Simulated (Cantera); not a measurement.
Ignition delay

Mixture: 9.51 % C2H4, 19.0 % O2, 71.5 % N2, at 383 Torr, adiabatic and at constant volume. Ignition delay is the time to a rise of 400 K.

Model: GRI-Mech 3.0 (53 species, 325 reactions), integrated in Cantera. GRI-Mech 3.0 was tuned for natural gas; its chemistry of ethylene as a main component is partial and can be far from experiment. Where the delays flatten at high temperature, the 400 K rule measures the pace of heat release, not the induction time.

```
T0 (K)  delay (ms)
------  ----------
1300         0.156
1375        0.0933
1450        0.0631
1525        0.0458
1600        0.0348
1675        0.0274
1750        0.0221
```

```yaml
apparent activation energy between 1600 and 1750 K: 71 kJ/mol
```
